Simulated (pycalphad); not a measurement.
All values are pycalphad results on the COST 507 light-alloy database (1999) (1 atm), not direct measurements. The data set is of 1999 and partly superseded.

Problem. Which phases does Al-78 at.% N hold at 2260 K, with what compositions and amounts?

Solution. ALN with 50.0 at.% N and gas with 99.92 at.% N. The lever rule gives (78 − 50.0)/(99.9 − 50.0) = 0.56 of gas and 0.44 of ALN.

Problem. Which phases does Al-98 at.% N hold at 1300 K, with what compositions and amounts?

Solution. ALN with 50.0 at.% N and gas with >99.99 at.% N. The lever rule gives (98 − 50.0)/(100.0 − 50.0) = 0.96 of gas and 0.04 of ALN.

Problem. Which phases does Al-94 at.% N hold at 1460 K, with what compositions and amounts?

Solution. ALN with 50.0 at.% N and gas with >99.99 at.% N. The lever rule gives (94 − 50.0)/(100.0 − 50.0) = 0.88 of gas and 0.12 of ALN.

Problem. Which phases does Al-42 at.% N hold at 2020 K, with what compositions and amounts?

Solution. liquid with 0.12 at.% N and ALN with 50.0 at.% N. The lever rule gives (42 − 0.1)/(50.0 − 0.1) = 0.84 of ALN and 0.16 of liquid.

Database names, with the compositions (at.%) that they take in these runs: ALN: Al 50 N 50.
